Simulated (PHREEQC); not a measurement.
Dissolve 0.11 mol/kgw NaHSO4 and 0.015 mol/kgw Ca(NO3)2 at 20 °C. Closed to the air; pH follows from the charge balance.

Equilibrium calculation in PHREEQC: ion-association model, wateq4f.dat.

### Question
Give the saturation index SI = log(IAP/K) of Gypsum (CaSO4:2H2O), Mirabilite (Na2SO4:10H2O), before anything precipitates. Which could form?

### Answer
Gypsum +0.04; Mirabilite -2.84. Supersaturated: Gypsum. (pH 1.39.)

A positive SI says that a solid can form, not how fast.
